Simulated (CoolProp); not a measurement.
50 sccm (0 °C, 1 atm) of nitrogen bubbles through liquid acetone at 276.6 K and leaves saturated at a total pressure of 0.0423 MPa (ideal gas phase). Each further row changes one setting.

Model: reference Helmholtz-energy equation of state, Lemmon 2006, in CoolProp. It is a short technical equation, of lower accuracy than the large ones.

| case | vapour pressure (kPa) | mole fraction of vapour | delivery (mg/min) | delivery (sccm) | change of delivery for a bath 1 K warmer (%) |
|---|---|---|---|---|---|
| as stated | 11.1 | 0.263 | 46.3 | 17.9 | 7.3 |
| bath temperature 281.6 K | 14.3 | 0.339 | 66.3 | 25.6 | 7.8 |
| total pressure 0.0846 MPa | 11.1 | 0.132 | 19.6 | 7.58 | 6.1 |
